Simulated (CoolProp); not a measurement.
1-butene at 298.15 K and 0.0792 MPa is throttled through a valve to 0.0255 MPa with no heat exchange. Each further row changes one setting.

Values from CoolProp's reference Helmholtz-energy equation of state, Lemmon 2005. It is a short technical equation, of lower accuracy than the large ones.

| case | temperature change (K) | final density (kg/m³) |
|---|---|---|
| as stated | [?] | [?] |
| outlet pressure 0.00765 MPa | [?] | [?] |
| outlet pressure 0.0331 MPa | [?] | [?] |

Question: Complete the blanks.

Answer: 
- as stated, temperature change (K): -1.5
- as stated, final density (kg/m³): 0.584
- outlet pressure 0.00765 MPa, temperature change (K): -2.0
- outlet pressure 0.00765 MPa, final density (kg/m³): 0.175
- outlet pressure 0.0331 MPa, temperature change (K): -1.3
- outlet pressure 0.0331 MPa, final density (kg/m³): 0.759
